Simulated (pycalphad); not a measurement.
Computed with pycalphad from the COST 507 light-alloy database (1999), at 1 atm. The data set is of 1999 and partly superseded. The system is extrapolated from its subsystems; higher-order compounds may be missing. Amounts are mole fractions of atoms.

Give the equilibrium state of Al-1.05Si-0.73Zr (at.%) at 1100 K.


```
T = 1100.00 K, P = 101325 Pa, N = 1 mol of atoms
G = -51519 J/mol, H = 33061 J/mol, S = 76.89 J/(mol K)  (SER reference)
chemical potentials (J/mol): Al -50306, Si -71644, Zr -185673
phase             fraction      x(Al)      x(Si)      x(Zr)
LIQUID              0.9784     0.9873     0.0107     0.0020
AL3ZR               0.0216     0.7500       none     0.2500
```

Give the equilibrium state of Al-1.05Si-0.73Zr (at.%) at 575 K.


```
T = 575.00 K, P = 101325 Pa, N = 1 mol of atoms
G = -20024 J/mol, H = 6017 J/mol, S = 45.29 J/(mol K)  (SER reference)
chemical potentials (J/mol): Al -18842, Si -18490, Zr -181362
phase             fraction      x(Al)      x(Si)      x(Zr)
FCC_A1              0.9824     0.9998   0.000187   1.13e-06
SI2ZR               0.0091       none     0.6667     0.3333
SIZR                0.0086       none     0.5000     0.5000
```

Database names, with the compositions (at.%) that they take in these runs: AL3ZR: Al 75 Zr 25; SIZR: Si 50 Zr 50; SI2ZR: Si 67 Zr 33. FCC_A1 is fcc. An entry "none" or "no" means that the model of the phase leaves that element out.
